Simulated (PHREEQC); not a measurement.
Part of a PHREEQC output (ion-association model, phreeqc.dat) (species under 1e-09 mol/kgw left out):

```
Initial solution 1.

-----------------------------Solution composition------------------------------

	Elements           Molality       Moles

	C(4)              8.200e-02   8.200e-02
	F                 1.500e-03   1.500e-03
	K                 1.500e-02   1.500e-02
	Li                1.340e-01   1.340e-01
	Na                5.000e-04   5.000e-04
	Si                2.500e-04   2.500e-04

----------------------------Description of solution----------------------------

                                       pH  =  10.584      Charge balance
                                       pe  =   4.000
    Specific Conductance (µS/cm,  20°C)  = 10146
                        Density (g/cm³)  =   1.00454
                               Volume (L)  =   1.00198
                        Activity of water  =   0.996
                 Ionic strength (mol/kgw)  =   2.147e-01
                       Mass of water (kg)  =   1.000e+00
                 Total alkalinity (eq/kg)  =   1.480e-01
                       Total CO2 (mol/kg)  =   8.200e-02
                       Temperature (°C)  =  20.00
                  Electrical balance (eq)  =  -3.674e-13
 Percent error, 100*(Cat-|An|)/(Cat+|An|)  =  -0.00
                               Iterations  =  10
                                  Total H  = 1.110302e+02
                                  Total O  = 5.575359e+01

----------------------------Distribution of species----------------------------

                                               Log       Log       Log    mole V
   Species          Molality    Activity  Molality  Activity     Gamma  cm³/mol

   OH-             3.724e-04   2.618e-04    -3.429    -3.582    -0.153     -3.71
   H2O             5.551e+01   9.960e-01     1.744    -0.002     0.000     18.05
C(4)          8.200e-02
   CO3-2           6.530e-02   1.995e-02    -1.185    -1.700    -0.515     -4.02
   HCO3-           1.659e-02   1.233e-02    -1.780    -1.909    -0.129     25.19
   NaCO3-          1.112e-04   8.292e-05    -3.954    -4.081    -0.128     -0.17
   NaHCO3          1.960e-06   2.060e-06    -5.708    -5.686     0.021      1.80
   CO2             7.393e-07   7.768e-07    -6.131    -6.110     0.021     34.19
F             1.500e-03
   F-              1.500e-03   1.054e-03    -2.824    -2.977    -0.153     -1.00
   NaF             1.666e-07   1.751e-07    -6.778    -6.757     0.021      7.06
K             1.500e-02
   K+              1.500e-02   1.062e-02    -1.824    -1.974    -0.150      9.18
Li            1.340e-01
   Li+             1.340e-01   1.010e-01    -0.873    -0.996    -0.123     -0.89
Na            5.000e-04
   Na+             3.866e-04   2.885e-04    -3.413    -3.540    -0.127     -1.18
   NaCO3-          1.112e-04   8.292e-05    -3.954    -4.081    -0.128     -0.17
   NaHCO3          1.960e-06   2.060e-06    -5.708    -5.686     0.021      1.80
   NaF             1.666e-07   1.751e-07    -6.778    -6.757     0.021      7.06
Si            2.500e-04
   H3SiO4-         2.177e-04   1.556e-04    -3.662    -3.808    -0.146     28.22
   H4SiO4          3.131e-05   3.290e-05    -4.504    -4.483     0.021     52.53
   H2SiO4-2        9.518e-07   2.907e-07    -6.021    -6.537    -0.515     (0)

------------------------------Saturation indices-------------------------------

  Phase               SI** log IAP   log K(293 K,   1 atm)

  Chalcedony       -0.87     -4.48   -3.61  SiO2
  CO2(g)           -4.70     -6.11   -1.41  CO2
  H2(g)           -29.21    -32.30   -3.09  H2
  H2O(g)           -1.64     -0.00    1.63  H2O
  O2(g)           -26.58    -29.43   -2.85  O2
  Quartz           -0.42     -4.48   -4.06  SiO2
  SiO2(a)          -1.73     -4.48   -2.75  SiO2

**For a gas, SI = log10(fugacity). Fugacity = pressure * phi / 1 atm.
  For ideal gases, phi = 1.
```

**Question.** What share of the Na does its main species hold, and what mean charge does dissolved Na carry?

**Answer.** Na+ holds 77 % of the Na; over all its species the charge per Na is 0.55.

No solid was allowed to form. Complexes and solids missing from the database can't appear. SiF6-2 is the database's only silicon fluoride. Rows of some solids may be left out of the saturation table. The pe isn't typed and stays at its default of 4, so the indices of metals, sulfur and redox gases mean little.
